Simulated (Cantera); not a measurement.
A closed system holds: 1 mol Si, 5.3 mol Br2, equilibrated at 1073 K and 67.0 mbar.

Method: chemical equilibrium by Gibbs-energy minimisation in Cantera with the NASA 1993 tables (ideal gas, pure condensed phases). Candidate condensed phases: Br2, Si; 9 gas species. Kinetics and transport are ignored.

Base state: Br2 0.730, SiBr4 0.228, Br 0.0422 (mole fractions); condensed: gas only.

Q: What changes in the equilibrium state with this change: Br2 from 5.3 to 1.6 mol?

A: 
```json
[
 {"species": "SiBr4", "before": "0.228", "after": "0.965"},
 {"species": "SiBr2", "before": "<1e-9", "after": "0.0228"},
 {"species": "SiBr3", "before": "4.72e-7", "after": "0.0123"},
 {"species": "Br2", "before": "0.730", "after": "1.93e-8"},
 {"species": "Br", "before": "0.0422", "after": "6.88e-6"},
 {"species": "Si(s), mol", "before": "0", "after": "0.188"}
]
```
The tables' values for SiBr3 are old estimates; treat these amounts as uncertain.

Q: What changes in the equilibrium state with this change: pressure from 67.0 mbar to 44.0 Pa?

A: 
| species | before | after |
|---|---|---|
| Br2 | 0.730 | 0.419 |
| Br | 0.0422 | 0.395 |
| SiBr4 | 0.228 | 0.187 |
